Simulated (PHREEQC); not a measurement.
A solution holds 19 mmol/kgw NaHCO3, 120 mmol/kgw Na2CO3 and 130 mmol/kgw NaCl, at 20 °C. Closed to the air; pH follows from the charge balance.

Equilibrium calculation in PHREEQC: ion-association model, phreeqc.dat.

Each row changes one thing in this solution. Precipitation was switched off in this run.

```json
[
 {"case": "as made", "pH": "10.42", "ionic strength (mol/kgw)": "0.378", "Na+ (mol/kgw)": "0.323", "NaCO3- (mol/kgw)": "0.0645", "CO3-2 (mol/kgw)": "0.0552", "HCO3- (mol/kgw)": "0.0177", "SI of Halite (NaCl)": "-3.26"},
 {"case": "diluted 5-fold with water", "pH": "10.69", "ionic strength (mol/kgw)": "___", "Na+ (mol/kgw)": "0.0708", "NaCO3- (mol/kgw)": "0.00691", "CO3-2 (mol/kgw)": "0.0167", "HCO3- (mol/kgw)": "0.00413", "SI of Halite (NaCl)": "-4.51"},
 {"case": "diluted 10-fold with water", "pH": "10.74", "ionic strength (mol/kgw)": "0.0457", "Na+ (mol/kgw)": "0.0365", "NaCO3- (mol/kgw)": "0.00236", "CO3-2 (mol/kgw)": "0.00919", "HCO3- (mol/kgw)": "0.00232", "SI of Halite (NaCl)": "-5.06"},
 {"case": "0.21 mol/kgw K2HPO4 added", "pH": "10.12", "ionic strength (mol/kgw)": "0.978", "Na+ (mol/kgw)": "0.320", "NaCO3- (mol/kgw)": "0.0474", "CO3-2 (mol/kgw)": "0.0591", "HCO3- (mol/kgw)": "0.0303", "SI of Halite (NaCl)": "-3.29"},
 {"case": "NaHCO3 from 0.019 to 0.0171 mol/kgw", "pH": "10.47", "ionic strength (mol/kgw)": "0.377", "Na+ (mol/kgw)": "0.321", "NaCO3- (mol/kgw)": "0.0644", "CO3-2 (mol/kgw)": "0.0553", "HCO3- (mol/kgw)": "0.0160", "SI of Halite (NaCl)": "-3.26"},
 {"case": "NaHCO3 left out", "pH": "___", "ionic strength (mol/kgw)": "0.363", "Na+ (mol/kgw)": "0.307", "NaCO3- (mol/kgw)": "0.0624", "CO3-2 (mol/kgw)": "0.0553", "HCO3- (mol/kgw)": "0.00212", "SI of Halite (NaCl)": "-3.27"},
 {"case": "NaHCO3 replaced by NaAlO2 at the same molality", "pH": "___", "ionic strength (mol/kgw)": "0.379", "Na+ (mol/kgw)": "0.325", "NaCO3- (mol/kgw)": "0.0636", "CO3-2 (mol/kgw)": "0.0541", "HCO3- (mol/kgw)": "0.00209", "SI of Halite (NaCl)": "-3.25"}
]
```

Problem. Complete the blanks.

Solution. 
- diluted 5-fold with water, ionic strength (mol/kgw): 0.0874
- NaHCO3 left out, pH: 11.35
- NaHCO3 replaced by NaAlO2 at the same molality, pH: 11.34

The ionic strength passes 0.7 mol/kgw, the rough limit of the ion-association models, in 0.21 mol/kgw K2HPO4 added. Some of these states are supersaturated (in Gibbsite (slow to form), for instance).
